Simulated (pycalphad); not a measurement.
# Effect of Si content in Ti-Si

All values are pycalphad results on the COST 507 light-alloy database (1999) (1 atm), not direct measurements. The database dates from 1999; later assessments differ in places, in temperatures and in the compounds included. Amounts are mole fractions of atoms.

```json
[
 {"alloy": "Ti-2.965Si (wt.%)", "liquidus (°C)": "1581", "first solid": "BCC_A2", "solidus (°C)": "1340", "phases at 677 °C": "HCP_A3 0.82, SITI3 0.18"},
 {"alloy": "Ti-3.981Si (wt.%)", "liquidus (°C)": "___", "first solid": "BCC_A2", "solidus (°C)": "1340", "phases at 677 °C": "___"},
 {"alloy": "Ti-6.056Si (wt.%)", "liquidus (°C)": "1457", "first solid": "BCC_A2", "solidus (°C)": "1340", "phases at 677 °C": "HCP_A3 0.61, SITI3 0.39"},
 {"alloy": "Ti-12.65Si (wt.%)", "liquidus (°C)": "1652", "first solid": "SI3TI5", "solidus (°C)": "1340", "phases at 677 °C": "SITI3 0.79, HCP_A3 0.21"},
 {"alloy": "Ti-17.39Si (wt.%)", "liquidus (°C)": "1918", "first solid": "SI3TI5", "solidus (°C)": "1340", "phases at 677 °C": "SITI3 0.89, SI3TI5 0.11"}
]
```

Question: What belongs in the gaps?

Answer: 
- Ti-3.981Si (wt.%), liquidus (°C): 1547
- Ti-3.981Si (wt.%), phases at 677 °C: HCP_A3 0.75, SITI3 0.25

Database names, with the compositions (at.%) that they take in these runs: SI3TI5: Ti 63 Si 36; SITI3: Ti 75 Si 25. BCC_A2 is bcc; HCP_A3 is hcp.
